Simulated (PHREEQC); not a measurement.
PHREEQC input (ion-association model, phreeqc.dat):

```
SOLUTION 1
  temp 90
  units mol/kgw
  pH 7 charge
  P 0.13
  Na 0.1339
  F 0.0011
  Cl 0.0028
END
```

Output:

```
Initial solution 1.

-----------------------------Solution composition------------------------------

	Elements           Molality       Moles

	Cl                2.800e-03   2.800e-03
	F                 1.100e-03   1.100e-03
	Na                1.339e-01   1.339e-01
	P                 1.300e-01   1.300e-01

----------------------------Description of solution----------------------------

                                       pH  =   4.511      Charge balance
                                       pe  =   4.000
    Specific Conductance (µS/cm,  90°C)  = 24965
                        Density (g/cm³)  =   0.97656
                               Volume (L)  =   1.04019
                        Activity of water  =   0.995
                 Ionic strength (mol/kgw)  =   1.347e-01
                       Mass of water (kg)  =   1.000e+00
                 Total alkalinity (eq/kg)  =  -2.620e-11
                       Temperature (°C)  =  90.00
                  Electrical balance (eq)  =   8.844e-11
 Percent error, 100*(Cat-|An|)/(Cat+|An|)  =   0.00
                               Iterations  =   9
                                  Total H  = 1.112724e+02
                                  Total O  = 5.602622e+01

----------------------------Distribution of species----------------------------

                                               Log       Log       Log    mole V
   Species          Molality    Activity  Molality  Activity     Gamma  cm³/mol

   H+              3.891e-05   3.082e-05    -4.410    -4.511    -0.101      0.00
   OH-             1.794e-08   1.272e-08    -7.746    -7.896    -0.149     -4.46
   H2O             5.551e+01   9.954e-01     1.744    -0.002     0.000     18.66
Cl            2.800e-03
   Cl-             2.800e-03   2.003e-03    -2.553    -2.698    -0.145     17.40
F             1.100e-03
   F-              9.511e-04   6.742e-04    -3.022    -3.171    -0.149     -2.70
   HF              1.108e-04   1.143e-04    -3.955    -3.942     0.013     14.03
   NaF             3.720e-05   3.837e-05    -4.429    -4.416     0.013      8.56
   HF2-            4.334e-07   3.187e-07    -6.363    -6.497    -0.133     22.54
H(0)          7.666e-21
   H2              3.833e-21   3.954e-21   -20.416   -20.403     0.013     28.57
Na            1.339e-01
   Na+             1.338e-01   9.890e-02    -0.874    -1.005    -0.131      0.65
   NaHPO4-         6.719e-05   5.001e-05    -4.173    -4.301    -0.128     50.19
   NaF             3.720e-05   3.837e-05    -4.429    -4.416     0.013      8.56
   NaOH            1.219e-19   1.258e-19   -18.914   -18.900     0.013     (0)
O(0)          8.551e-35
   O2              4.276e-35   4.410e-35   -34.369   -34.356     0.013     33.54
P             1.300e-01
   H2PO4-          1.283e-01   9.546e-02    -0.892    -1.020    -0.128     31.70
   HPO4-2          8.764e-04   2.593e-04    -3.057    -3.586    -0.529      3.86
   H3PO4           7.935e-04   8.185e-04    -3.100    -3.087     0.013     49.23
   NaHPO4-         6.719e-05   5.001e-05    -4.173    -4.301    -0.128     50.19
   PO4-3           2.144e-10   1.102e-11    -9.669   -10.958    -1.289    -28.04

------------------------------Saturation indices-------------------------------

  Phase               SI** log IAP   log K(363 K,   1 atm)

  H2(g)           -17.29    -20.40   -3.12  H2
  H2O(g)           -0.17     -0.00    0.16  H2O
  Halite           -5.32     -3.70    1.61  NaCl
  O2(g)           -31.24    -34.36   -3.11  O2

**For a gas, SI = log10(fugacity). Fugacity = pressure * phi / 1 atm.
  For ideal gases, phi = 1.
```

This is a speciation only: nothing precipitates in the calculation. Species that the database lacks are ignored. At this temperature some constants are extrapolated from 25 °C, and those without enthalpy data are left unchanged. Rows of some solids may be left out of the saturation table. The pe isn't typed and stays at its default of 4, so the indices of metals, sulfur and redox gases mean little. Solids whose constants lack an enthalpy keep their 25 °C log K in the table.
